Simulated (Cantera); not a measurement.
A perfectly stirred reactor is fed with C2H6 : O2 : N2 = 0.0037 : 0.022 : 1 (molar parts), equivalence ratio 0.59, at 1730 Torr; it is held at 1000 K, and followed from long to short residence time.

Detailed kinetics in Cantera: GRI-Mech 3.0 (53 species, 325 reactions).

Problem. What does this change do: C2H6 0.0037 to 0.00055 parts?

Solution. 
```tsv
quantity	before	after
x(C2H6) at τ = 1.90 s	4.97e-5	1.60e-5
x(O2) at τ = 1.90 s	0.0104	0.0200
x(NO) at τ = 1.90 s	4.66e-11	1.61e-12
x(OH) at τ = 1.90 s	2.20e-7	1.06e-7
x(CH2O) at τ = 1.90 s	9.94e-6	2.90e-6
x(C2H6) at τ = 50.0 ms	0.00361	0.000538
x(O2) at τ = 50.0 ms	0.0214	0.0215
x(NO) at τ = 50.0 ms	<1e-12	<1e-12
x(OH) at τ = 50.0 ms	3.37e-11	1.82e-11
x(CH2O) at τ = 50.0 ms	1.80e-7	3.22e-8
```

Problem. What does this change do: N2 1 to 3.2 parts?

Solution. 
| quantity | before | after |
|---|---|---|
| x(C2H6) at τ = 1.90 s | 4.97e-5 | 2.33e-5 |
| x(O2) at τ = 1.90 s | 0.0104 | 0.00350 |
| x(NO) at τ = 1.90 s | 4.66e-11 | 5.51e-11 |
| x(OH) at τ = 1.90 s | 2.20e-7 | 1.40e-7 |
| x(CH2O) at τ = 1.90 s | 9.94e-6 | 4.70e-6 |
| x(C2H6) at τ = 50.0 ms | 0.00361 | 0.00115 |
| x(O2) at τ = 50.0 ms | 0.0214 | 0.00682 |
| x(NO) at τ = 50.0 ms | <1e-12 | <1e-12 |
| x(OH) at τ = 50.0 ms | 3.37e-11 | 2.27e-11 |
| x(CH2O) at τ = 50.0 ms | 1.80e-7 | 5.88e-8 |
